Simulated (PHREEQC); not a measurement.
0.91 mol of Pyrite (FeS2) reacts with 1 kg of water holding 0.0068 mol NaCl at 25 °C by the database's rate law, with log area 1.7 (m² per mol), exponents 0.67, 0.5 (O2) and -0.11 (H+). Oxygen is held at 0.21 atm. No CO2 enters from the air. No other solid was allowed to form.

Computed with PHREEQC (ion-association model, phreeqc.dat).

Q: Predict dissolved Fe (mol/kgw) at time (s) = 70000, 111000.

A: 
```json
[
 {"time (s)": "70000", "dissolved Fe (mol/kgw)": "0.000768"},
 {"time (s)": "111000", "dissolved Fe (mol/kgw)": "0.00118"}
]
```

Along this series the solution becomes supersaturated in solids that the run did not let form, among them Hematite.
